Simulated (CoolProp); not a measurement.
The fluid at 316.14 K and 0.145 MPa is throttled through a valve to 0.0573 MPa with no heat exchange. The same conditions are run with several fluids, on thermodynamics alone (safety and materials aside).

The numbers come from the reference Helmholtz-energy equation of state of each fluid (R245ca: Zhou 2016; c-C4F8 (RC318): Platzer 1990; methane: Setzmann 1991; vinyl chloride: Thol 2022; 1-butene: Lemmon 2005) in CoolProp. The equations of Platzer and Polt are older, rougher fits.

```csv
fluid,temperature change (K),final density (kg/m³)
R245ca,[?],3.00
c-C4F8 (RC318),[?],4.44
methane,[?],[?]
vinyl chloride,-2.0,[?]
1-butene,-2.0,[?]
```

What belongs in the gaps?


- R245ca, temperature change (K): -2.1
- c-C4F8 (RC318), temperature change (K): -1.2
- methane, temperature change (K): -0.3
- methane, final density (kg/m³): 0.350
- vinyl chloride, final density (kg/m³): 1.38
- 1-butene, final density (kg/m³): 1.25
